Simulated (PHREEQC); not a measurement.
Part of a PHREEQC output (ion-association model, wateq4f.dat) (species under 1e-09 mol/kgw left out):

```
Initial solution 1.

-----------------------------Solution composition------------------------------

	Elements           Molality       Moles

	Ca                4.370e-03   4.370e-03
	Cl                5.586e-03   5.586e-03  Charge balance
	K                 1.760e-04   1.760e-04
	Mg                1.310e-02   1.310e-02
	Mn(2)             1.190e-04   1.190e-04
	Na                7.080e-02   7.080e-02
	S(6)              5.290e-02   5.290e-02

----------------------------Description of solution----------------------------

                                       pH  =   2.760
                                       pe  =   8.200
                        Activity of water  =   0.998
                 Ionic strength (mol/kgw)  =   1.302e-01
                       Mass of water (kg)  =   1.000e+00
                 Total alkalinity (eq/kg)  =  -5.232e-03
                       Temperature (°C)  =  30.00
                  Electrical balance (eq)  =  -7.355e-15
 Percent error, 100*(Cat-|An|)/(Cat+|An|)  =  -0.00
                               Iterations  =   9
                                  Total H  = 1.110177e+02
                                  Total O  = 5.571782e+01

----------------------------Distribution of species----------------------------

                                               Log       Log       Log    mole V
   Species          Molality    Activity  Molality  Activity     Gamma  cm³/mol

   H+              2.137e-03   1.738e-03    -2.670    -2.760    -0.090      0.00
   H2O             5.551e+01   9.977e-01     1.744    -0.001     0.000     18.09
Ca            4.370e-03
   Ca+2            2.290e-03   8.231e-04    -2.640    -3.085    -0.444     (0)
   CaSO4           2.050e-03   2.112e-03    -2.688    -2.675     0.013     (0)
   CaHSO4+         3.001e-05   2.296e-05    -4.523    -4.639    -0.116     (0)
Cl            5.586e-03
   Cl-             5.585e-03   4.148e-03    -2.253    -2.382    -0.129     (0)
   MnCl+           5.192e-07   3.971e-07    -6.285    -6.401    -0.116     (0)
K             1.760e-04
   K+              1.614e-04   1.199e-04    -3.792    -3.921    -0.129     (0)
   KSO4-           1.463e-05   1.127e-05    -4.835    -4.948    -0.113     (0)
Mg            1.310e-02
   MgSO4           7.139e-03   7.356e-03    -2.146    -2.133     0.013     (0)
   Mg+2            5.961e-03   2.250e-03    -2.225    -2.648    -0.423     (0)
Mn(2)         1.190e-04
   Mn+2            6.376e-05   2.350e-05    -4.195    -4.629    -0.434     (0)
   MnSO4           5.472e-05   5.638e-05    -4.262    -4.249     0.013     (0)
   MnCl+           5.192e-07   3.971e-07    -6.285    -6.401    -0.116     (0)
Na            7.080e-02
   Na+             6.660e-02   5.098e-02    -1.177    -1.293    -0.116     (0)
   NaSO4-          4.201e-03   3.238e-03    -2.377    -2.490    -0.113     (0)
S(6)          5.290e-02
   SO4-2           3.635e-02   1.229e-02    -1.440    -1.911    -0.471     (0)
   MgSO4           7.139e-03   7.356e-03    -2.146    -2.133     0.013     (0)
   NaSO4-          4.201e-03   3.238e-03    -2.377    -2.490    -0.113     (0)
   HSO4-           3.065e-03   2.320e-03    -2.514    -2.635    -0.121     (0)
   CaSO4           2.050e-03   2.112e-03    -2.688    -2.675     0.013     (0)
   MnSO4           5.472e-05   5.638e-05    -4.262    -4.249     0.013     (0)
   CaHSO4+         3.001e-05   2.296e-05    -4.523    -4.639    -0.116     (0)
   KSO4-           1.463e-05   1.127e-05    -4.835    -4.948    -0.113     (0)

------------------------------Saturation indices-------------------------------

  Phase               SI** log IAP   log K(303 K,   1 atm)

  Birnessite      -20.79     22.81   43.60  MnO2
  Brucite         -13.64      2.87   16.51  Mg(OH)2
  Epsomite         -2.46     -4.57   -2.11  MgSO4:7H2O
  Gypsum           -0.41     -5.00   -4.58  CaSO4:2H2O
  H2(g)           -21.92    -25.09   -3.17  H2
  H2O(g)           -1.38     -0.00    1.38  H2O
  Halite           -5.27     -3.67    1.59  NaCl
  Hausmannite     -35.22     24.59   59.81  Mn3O4
  Manganite       -13.49     11.85   25.34  MnOOH
  Mirabilite       -3.62     -4.51   -0.88  Na2SO4:10H2O
  MnCl2:4H2O      -12.32     -9.40    2.92  MnCl2:4H2O
  MnSO4            -9.02     -6.54    2.48  MnSO4
  Nsutite         -19.75     22.81   42.56  MnO2
  O2(g)           -37.69    -40.61   -2.93  O2
  Portlandite     -19.99      2.43   22.43  Ca(OH)2
  Pyrochroite     -14.31      0.89   15.20  Mn(OH)2
  Pyrolusite      -17.78     22.81   40.59  MnO2
  Thenardite       -4.31     -4.50   -0.19  Na2SO4

**For a gas, SI = log10(fugacity). Fugacity = pressure * phi / 1 atm.
  For ideal gases, phi = 1.
```

What share of the S does its main species hold, and what mean charge does dissolved S carry?

SO4-2 holds 69 % of the S; over all its species the charge per S is -1.51.

This is a speciation only: nothing precipitates in the calculation. Rows of some solids may be left out of the saturation table.
